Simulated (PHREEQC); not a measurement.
PHREEQC input (ion-association model, wateq4f.dat):

```
SOLUTION 1
  temp 10
  units mmol/kgw
  pH 7 charge
  F 4.8
  N(-3) 1.7
  Si 0.021
END
```

Output (species under 1e-10 mol/kgw left out):

```
Initial solution 1.

-----------------------------Solution composition------------------------------

	Elements           Molality       Moles

	F                 4.800e-03   4.800e-03
	N(-3)             1.700e-03   1.700e-03
	Si                2.100e-05   2.100e-05

----------------------------Description of solution----------------------------

                                       pH  =   3.103      Charge balance
                                       pe  =   4.000
                        Activity of water  =   1.000
                 Ionic strength (mol/kgw)  =   2.551e-03
                       Mass of water (kg)  =   1.000e+00
                 Total alkalinity (eq/kg)  =  -3.100e-03
                       Temperature (°C)  =  10.00
                  Electrical balance (eq)  =  -4.111e-14
 Percent error, 100*(Cat-|An|)/(Cat+|An|)  =  -0.00
                               Iterations  =  17
                                  Total H  = 1.110222e+02
                                  Total O  = 5.550622e+01

----------------------------Distribution of species----------------------------

                                               Log       Log       Log    mole V
   Species          Molality    Activity  Molality  Activity     Gamma  cm³/mol

   H+              8.296e-04   7.888e-04    -3.081    -3.103    -0.022      0.00
   H2O             5.551e+01   9.999e-01     1.744    -0.000     0.000     18.02
F             4.800e-03
   F-              2.470e-03   2.339e-03    -2.607    -2.631    -0.024     (0)
   HF              2.129e-03   2.131e-03    -2.672    -2.672     0.000     (0)
   SiF6-2          2.096e-05   1.692e-05    -4.679    -4.772    -0.093     (0)
   H2F2            1.993e-05   1.995e-05    -4.700    -4.700     0.000     (0)
   HF2-            1.746e-05   1.653e-05    -4.758    -4.782    -0.024     (0)
N(-3)         1.700e-03
   NH4+            1.700e-03   1.610e-03    -2.770    -2.793    -0.024     (0)
   NH3             3.804e-10   3.804e-10    -9.420    -9.420     0.000     (0)
Si            2.100e-05
   SiF6-2          2.096e-05   1.692e-05    -4.679    -4.772    -0.093     (0)
   H4SiO4          4.121e-08   4.123e-08    -7.385    -7.385     0.000     (0)

------------------------------Saturation indices-------------------------------

  Phase               SI** log IAP   log K(283 K,   1 atm)

  Chalcedony       -3.65     -7.38   -3.73  SiO2
  Cristobalite     -3.58     -7.38   -3.80  SiO2
  H2(g)           -14.21    -17.29   -3.08  H2
  H2O(g)           -1.92     -0.00    1.92  H2O
  NH3(g)          -11.51     -9.42    2.09  NH3
  O2(g)           -60.14    -62.90   -2.77  O2
  Quartz           -3.17     -7.38   -4.21  SiO2
  Silicagel        -4.19     -7.38   -3.19  SiO2
  SiO2(a)          -4.54     -7.38   -2.84  SiO2

**For a gas, SI = log10(fugacity). Fugacity = pressure * phi / 1 atm.
  For ideal gases, phi = 1.
```

No solid was allowed to form. Species that the database lacks are ignored. Constants without temperature data keep their 25 °C values here. SiF6-2 is the database's only silicon fluoride. Rows of some solids may be left out of the saturation table. The pe isn't typed and stays at its default of 4, so the indices of metals, sulfur and redox gases mean little. Solids whose constants lack an enthalpy keep their 25 °C log K in the table.
